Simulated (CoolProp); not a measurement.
A single-stage vapour-compression cycle with the fluid: evaporating at 284.15 K (dew point), condensing at 352.15 K (bubble point), superheat 10 K, subcooling 5 K, compressor efficiency 0.9, no pressure losses. The same conditions are run with several fluids, on thermodynamics alone (safety and materials aside).

Computed with CoolProp (reference Helmholtz-energy equation of state of each fluid (cis-2-butene: Lemmon 2005; hydrogen sulfide: Lemmon 2006; 1-butene: Lemmon 2005; R134a: Tillner-Roth 1994; isopentane: Lemmon 2006; R21: Platzer 1990)). The equations of Platzer and Polt are older, rougher fits.

| fluid | cooling COP | pressure ratio | discharge temperature (K) | refrigerating effect (kJ/kg) | volumetric capacity (kJ/m³) |
|---|---|---|---|---|---|
| cis-2-butene | 2.90 | 6.86 | 367.8 | ___ | ___ |
| hydrogen sulfide | 2.45 | 4.43 | 440.1 | 303 | 6780 |
| 1-butene | 2.77 | ___ | 362.8 | 238 | 1100 |
| R134a | 2.39 | 6.01 | 370.5 | ___ | 2050 |
| isopentane | ___ | 8.20 | 352.1 | ___ | 366 |
| R21 | 3.03 | 7.61 | 397.2 | ___ | 844 |

Q: What belongs in the gaps?

A: 
- cis-2-butene, refrigerating effect (kJ/kg): 274
- cis-2-butene, volumetric capacity (kJ/m³): 872
- 1-butene, pressure ratio: 6.16
- R134a, refrigerating effect (kJ/kg): 103
- isopentane, cooling COP: 2.78
- isopentane, refrigerating effect (kJ/kg): 222
- R21, refrigerating effect (kJ/kg): 176

The compression ends wet for: isopentane.
